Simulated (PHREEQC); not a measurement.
PHREEQC input (ion-association model, phreeqc.dat):

```
SOLUTION 1
  temp 20
  units mmol/kgw
  pH 7 charge
  F 2.1
  Li 2.1
END
```

Output (species under 1e-12 mol/kgw left out):

```
Initial solution 1.

-----------------------------Solution composition------------------------------

	Elements           Molality       Moles

	F                 2.100e-03   2.100e-03
	Li                2.100e-03   2.100e-03

----------------------------Description of solution----------------------------

                                       pH  =   7.362      Charge balance
                                       pe  =   4.000
    Specific Conductance (µS/cm,  20°C)  = 168
                        Density (g/cm³)  =   0.99826
                               Volume (L)  =   1.00179
                        Activity of water  =   1.000
                 Ionic strength (mol/kgw)  =   2.100e-03
                       Mass of water (kg)  =   1.000e+00
                 Total alkalinity (eq/kg)  =  -1.308e-15
                       Temperature (°C)  =  20.00
                  Electrical balance (eq)  =  -2.058e-13
 Percent error, 100*(Cat-|An|)/(Cat+|An|)  =  -0.00
                               Iterations  =   3
                                  Total H  = 1.110124e+02
                                  Total O  = 5.550622e+01

----------------------------Distribution of species----------------------------

                                               Log       Log       Log    mole V
   Species          Molality    Activity  Molality  Activity     Gamma  cm³/mol

   OH-             1.656e-07   1.574e-07    -6.781    -6.803    -0.022     -4.32
   H+              4.559e-08   4.350e-08    -7.341    -7.362    -0.020      0.00
   H2O             5.551e+01   9.999e-01     1.744    -0.000     0.000     18.05
F             2.100e-03
   F-              2.100e-03   1.996e-03    -2.678    -2.700    -0.022     -1.37
   HF              1.191e-07   1.191e-07    -6.924    -6.924     0.000     12.26
   HF2-            9.199e-10   8.748e-10    -9.036    -9.058    -0.022     21.82
Li            2.100e-03
   Li+             2.100e-03   2.000e-03    -2.678    -2.699    -0.021     -1.25

------------------------------Saturation indices-------------------------------

  Phase               SI** log IAP   log K(293 K,   1 atm)

  H2(g)           -22.76    -25.85   -3.09  H2
  H2O(g)           -1.63     -0.00    1.63  H2O
  O2(g)           -39.46    -42.32   -2.85  O2

**For a gas, SI = log10(fugacity). Fugacity = pressure * phi / 1 atm.
  For ideal gases, phi = 1.
```

No solid was allowed to form. Rows of some solids may be left out of the saturation table. The pe isn't typed and stays at its default of 4, so the indices of metals, sulfur and redox gases mean little.
